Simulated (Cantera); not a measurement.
Input (Python, Cantera):

```python
import numpy as np
import cantera as ct

gas = ct.Solution("gri30.yaml")
gas.TPX = 1150, 220000, {'C2H4': 0.013, 'O2': 0.037, 'N2': 1}
reactor = ct.IdealGasConstPressureReactor(gas, energy="off", clone=False)
net = ct.ReactorNet([reactor])
net.rtol, net.atol = 1e-08, 1e-18
show = ['C2H4', 'O2', 'HO2', 'CH4', 'NO2', 'NO']
times = np.geomspace(1e-05, 6, 9)

steps = ct.SolutionArray(gas, extra=["t"])
rows = []
print(f"{'t/s':>10s}{'T/K':>9s}{'P/Pa':>11s}" + "".join(f"{s:>11s}" for s in show))
for t in times:
    while net.time < t:
        t_next = net.step()
        steps.append(gas.state, t=t_next)
    rows.append([np.interp(t, steps.t, y) for y in (steps.T, steps.P, *steps(*show).X.T)])
    print(f"{t:10.3e}{rows[-1][0]:9.1f}{rows[-1][1]:11.4g}" + "".join(f"{x:11.3e}" for x in rows[-1][2:]))
rate = np.gradient(steps.T, steps.t)
print("integrator steps:", len(steps.t))
if steps.T.max() > steps.T[0] + 200:
    print(f"time of steepest temperature rise: {steps.t[rate.argmax()]:.4e} s")
gas.TPX = 1150, 220000, {'C2H4': 0.013, 'O2': 0.037, 'N2': 1}
gas.equilibrate("TP")
print(f"equilibrium (TP): T = {gas.T:.1f} K  " + "  ".join(f"{s} {gas[s].X[0]:.3e}" for s in show))
```

Result:

```
       t/s      T/K       P/Pa       C2H4         O2        HO2        CH4        NO2         NO
 1.000e-05   1150.0    2.2e+05  1.238e-02  3.524e-02  1.867e-13  4.768e-16  6.031e-33  1.241e-24
 5.276e-05   1150.0    2.2e+05  1.238e-02  3.524e-02  3.123e-12  3.815e-14  6.468e-31  2.137e-23
 2.783e-04   1150.0    2.2e+05  1.238e-02  3.524e-02  3.953e-11  2.234e-12  8.367e-29  2.736e-22
 1.468e-03   1150.0    2.2e+05  1.238e-02  3.524e-02  3.680e-09  4.434e-10  8.941e-25  2.647e-20
 7.746e-03   1150.0    2.2e+05  2.438e-05  9.694e-03  1.180e-05  3.308e-04  3.475e-11  6.808e-09
 4.086e-02   1150.0    2.2e+05  4.767e-19  1.692e-06  2.210e-09  2.351e-11  1.503e-12  3.236e-07
 2.156e-01   1150.0    2.2e+05  9.548e-19  3.130e-08  3.771e-11  1.537e-11  1.917e-13  3.156e-07
 1.137e+00   1150.0    2.2e+05  1.118e-18  1.906e-09  1.503e-12  1.386e-11  4.470e-14  2.809e-07
 6.000e+00   1150.0    2.2e+05  1.097e-18  2.013e-10  5.728e-14  1.366e-11  7.894e-15  2.217e-07
integrator steps: 3253
equilibrium (TP): T = 1150.0 K  C2H4 1.797e-21  O2 1.464e-15  HO2 1.057e-19  CH4 2.478e-12  NO2 3.247e-20  NO 1.211e-11
```

Model: GRI-Mech 3.0 (53 species, 325 reactions), integrated in Cantera. GRI-Mech 3.0 was tuned for natural gas; its chemistry of ethylene as a main component is partial and can be far from experiment. The temperature is held fixed by assumption; the heat of reaction is taken as removed at once.
